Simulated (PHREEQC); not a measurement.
PHREEQC input (ion-association model, phreeqc.dat):

```
SOLUTION 1
  temp 20
  units mol/kgw
  pH 7 charge
  Na 0.038
  C(4) 0.08
  K 0.16
END
```

Output (species under 1e-12 mol/kgw left out):

```
Initial solution 1.

-----------------------------Solution composition------------------------------

	Elements           Molality       Moles

	C(4)              8.000e-02   8.000e-02
	K                 1.600e-01   1.600e-01
	Na                3.800e-02   3.800e-02

----------------------------Description of solution----------------------------

                                       pH  =  12.586      Charge balance
                                       pe  =   4.000
    Specific Conductance (µS/cm,  20°C)  = 19747
                        Density (g/cm³)  =   1.00972
                               Volume (L)  =   1.00284
                        Activity of water  =   0.995
                 Ionic strength (mol/kgw)  =   2.606e-01
                       Mass of water (kg)  =   1.000e+00
                 Total alkalinity (eq/kg)  =   1.980e-01
                       Total CO2 (mol/kg)  =   8.000e-02
                       Temperature (°C)  =  20.00
                  Electrical balance (eq)  =  -1.231e-09
 Percent error, 100*(Cat-|An|)/(Cat+|An|)  =  -0.00
                               Iterations  =  10
                                  Total H  = 1.110508e+02
                                  Total O  = 5.578439e+01

----------------------------Distribution of species----------------------------

                                               Log       Log       Log    mole V
   Species          Molality    Activity  Molality  Activity     Gamma  cm³/mol

   OH-             3.817e-02   2.624e-02    -1.418    -1.581    -0.163     -3.61
   H2O             5.551e+01   9.948e-01     1.744    -0.002     0.000     18.05
C(4)          8.000e-02
   CO3-2           7.120e-02   2.041e-02    -1.148    -1.690    -0.543     -3.82
   NaCO3-          8.625e-03   6.374e-03    -2.064    -2.196    -0.131      0.08
   HCO3-           1.719e-04   1.258e-04    -3.765    -3.900    -0.136     25.34
   NaHCO3          1.486e-06   1.578e-06    -5.828    -5.802     0.026      1.80
   CO2             7.447e-11   7.908e-11   -10.128   -10.102     0.026     34.19
K             1.600e-01
   K+              1.600e-01   1.110e-01    -0.796    -0.955    -0.159      9.22
Na            3.800e-02
   Na+             2.937e-02   2.167e-02    -1.532    -1.664    -0.132     -1.12
   NaCO3-          8.625e-03   6.374e-03    -2.064    -2.196    -0.131      0.08
   NaHCO3          1.486e-06   1.578e-06    -5.828    -5.802     0.026      1.80

------------------------------Saturation indices-------------------------------

  Phase               SI** log IAP   log K(293 K,   1 atm)

  CO2(g)           -8.69    -10.10   -1.41  CO2
  H2(g)           -33.21    -36.30   -3.09  H2
  H2O(g)           -1.64     -0.00    1.63  H2O
  O2(g)           -18.57    -21.43   -2.85  O2

**For a gas, SI = log10(fugacity). Fugacity = pressure * phi / 1 atm.
  For ideal gases, phi = 1.
```

This is a speciation only: nothing precipitates in the calculation. Rows of some solids may be left out of the saturation table. The pe isn't typed and stays at its default of 4, so the indices of metals, sulfur and redox gases mean little.
